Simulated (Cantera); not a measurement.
Charge: 1 mol TEOS, 4 mol NO, 1.8 mol N₂.

These are equilibrium values from Cantera (NASA tables, ideal gas, pure condensed phases), not measurements of a reactor. Candidate condensed phases: C, C₆H₆, C₇H₈, C₈H₁₈, H₂O, Si, SiC, SiO₂, Si₂N₂O, Si₃N₄; 151 gas species. The feed counts by its element totals alone. Mutual solubility and eutectic melting of coexisting phases are not modelled. Kinetics and transport are ignored.

Stable condensed phases, one row left out:

```
T in K \ P in Pa
              5     17     59    210    710   2400   8400  29000 100000
   1998       A      B      B      B      B      B      B      B      B
   1973       A      B      B      B      B      B      B      B      C
   1948       B      B      B      B      B      B      B      B      C
   1923       B      B      B      B      B      B      B      B      C
   1898       B      B      B      B      B      B      B      B      C
   1873       B      B      B      B      B      B      B      C      C
   1848       B      B      B      B      B      B      B      C      C
   1823       B      B      B      B      B      B      B      C      D
   1798       B      B      B      B      B      B      B      C      D
   1773       B      B      B      B      B      B      C      C      D
   1723       B      B      B      B      B      B      C      D      D
   1698       B      B      B      B      B      C      C      D      D
   1673       B      B      B      B      B      C      C      D      D
```

A: gas only; B: SiC; C: SiC + Si₂N₂O; D: C + Si₂N₂O.

Q: Give the row for 1748 K.

A: 5: SiC; 17: SiC; 59: SiC; 210: SiC; 710: SiC; 2400: SiC; 8400: SiC + Si₂N₂O; 29000: SiC + Si₂N₂O; 100000: C + Si₂N₂O.
